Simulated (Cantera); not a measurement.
Cantera run:

```python
import numpy as np
import cantera as ct

gas_names = """
    O2 Br2
""".split()
cond_names = """
    Ca(L) CaBr2(L) CaO(s)
""".split()


def load(file, names, dense=False):
    # The tables refer to 1 bar. Condensed volumes are neglected.
    table = {s.name: s for s in ct.Species.list_from_file(file)}
    out = []
    for n in names:
        d = dict(table[n].input_data)
        d["thermo"] = dict(d["thermo"], **{"reference-pressure": 1e5})
        if dense:
            d["equation-of-state"] = {"model": "constant-volume", "density": "1e6 g/cm^3"}
        out.append(ct.Species.from_dict(d))
    return out


species = {s.name: s for s in load("nasa_gas.yaml", gas_names) + load("nasa_condensed.yaml", cond_names)}
T = 1425
g = {n: (s.thermo.h(T) - T * s.thermo.s(T)) / (ct.gas_constant * T * np.log(10)) for n, s in species.items()}
valid = cond_names  # the entries whose range holds T


def stable(la, lb):
    # potentials (over RT ln 10) of the two non-metals from log10 p(O2) and log10 p(Br2) in bar
    mu = {}
    mu["O"] = (g["O2"] + la) / 2
    mu["Br"] = (g["Br2"] + lb) / 2
    cost = {}
    for n in valid:
        c = species[n].composition
        cost[n] = (g[n] - sum(c.get(e, 0) * m for e, m in mu.items())) / c["Ca"]
    return min(cost, key=cost.get)


results = []
for lb in [1, 0.1, -0.7, -1.6, -2.4, -3.3, -4.1, -5, -5.9, -6.7, -7.6, -8.4, -9.3, -10.1, -11]:
    row = [stable(la, lb) for la in [-26, -24.3, -22.5, -20.8, -19.1, -17.3, -15.6, -13.9, -12.1, -10.4, -8.7, -6.9, -5.2, -3.5, -1.7, 0]]
    results.append(row)
    print(f"{lb:6.1f}  " + " ".join(f"{valid.index(n):x}" for n in row))
print("key: " + ", ".join(f"{i:x} {n}" for i, n in enumerate(valid)))
```

Result:

```
   1.0  1 1 1 1 1 1 1 1 1 1 1 1 1 1 1 1
   0.1  1 1 1 1 1 1 1 1 1 1 1 1 1 1 1 1
  -0.7  1 1 1 1 1 1 1 1 1 1 1 1 1 1 1 1
  -1.6  1 1 1 1 1 1 1 1 1 1 1 1 1 1 1 2
  -2.4  1 1 1 1 1 1 1 1 1 1 1 1 1 1 2 2
  -3.3  1 1 1 1 1 1 1 1 1 1 1 1 1 2 2 2
  -4.1  1 1 1 1 1 1 1 1 1 1 1 1 2 2 2 2
  -5.0  1 1 1 1 1 1 1 1 1 1 1 2 2 2 2 2
  -5.9  1 1 1 1 1 1 1 1 1 1 2 2 2 2 2 2
  -6.7  1 1 1 1 1 1 1 1 1 2 2 2 2 2 2 2
  -7.6  1 1 1 1 1 1 1 1 2 2 2 2 2 2 2 2
  -8.4  1 1 1 1 1 1 1 2 2 2 2 2 2 2 2 2
  -9.3  1 1 1 1 1 1 2 2 2 2 2 2 2 2 2 2
 -10.1  1 1 1 1 1 2 2 2 2 2 2 2 2 2 2 2
 -11.0  1 1 1 1 2 2 2 2 2 2 2 2 2 2 2 2
key: 0 Ca(L), 1 CaBr2(L), 2 CaO(s)
```

Cantera with NASA thermochemical tables; ideal gases at 1 bar, condensed phases pure. Not in the tables: oxide halides.
